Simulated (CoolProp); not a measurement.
The fluid at 298.15 K and 13.2 MPa flows at 0.48 m/s in a round tube of 25 mm bore and 45 µm roughness, fully developed (64/Re and Nu = 3.66 if laminar; Colebrook and Gnielinski if turbulent). The same conditions are run with several fluids, on thermodynamics alone (safety and materials aside).

The numbers come from the reference Helmholtz-energy equation of state of each fluid (R125: Lemmon 2005; c-C4F8 (RC318): Platzer 1990; R141b: Lemmon 2006; R1234ze(E): Thol 2016; R124: de Vries 1995) in CoolProp. The equations of Platzer and Polt are older, rougher fits.

```json
[
 {"fluid": "R125", "Reynolds number": "80700", "Darcy friction factor": "0.0250", "pressure drop (Pa/m)": "___", "heat-transfer coefficient (W/(m² K))": "1250", "mass flow (kg/h)": "1100"},
 {"fluid": "c-C4F8 (RC318)", "Reynolds number": "___", "Darcy friction factor": "0.0268", "pressure drop (Pa/m)": "___", "heat-transfer coefficient (W/(m² K))": "881", "mass flow (kg/h)": "1330"},
 {"fluid": "R141b", "Reynolds number": "___", "Darcy friction factor": "0.0274", "pressure drop (Pa/m)": "159", "heat-transfer coefficient (W/(m² K))": "881", "mass flow (kg/h)": "1070"},
 {"fluid": "R1234ze(E)", "Reynolds number": "___", "Darcy friction factor": "0.0255", "pressure drop (Pa/m)": "143", "heat-transfer coefficient (W/(m² K))": "1190", "mass flow (kg/h)": "1030"},
 {"fluid": "R124", "Reynolds number": "54600", "Darcy friction factor": "___", "pressure drop (Pa/m)": "___", "heat-transfer coefficient (W/(m² K))": "1050", "mass flow (kg/h)": "1200"}
]
```

What belongs in the gaps?


- R125, pressure drop (Pa/m): 150
- c-C4F8 (RC318), Reynolds number: 39100
- c-C4F8 (RC318), pressure drop (Pa/m): 194
- R141b, Reynolds number: 32200
- R1234ze(E), Reynolds number: 62000
- R124, Darcy friction factor: 0.0258
- R124, pressure drop (Pa/m): 168

Transport values come from each fluid's own correlations; those of c-C4F8 (RC318), R141b, R1234ze(E), R124 are estimates that may be off by 10 % or more.
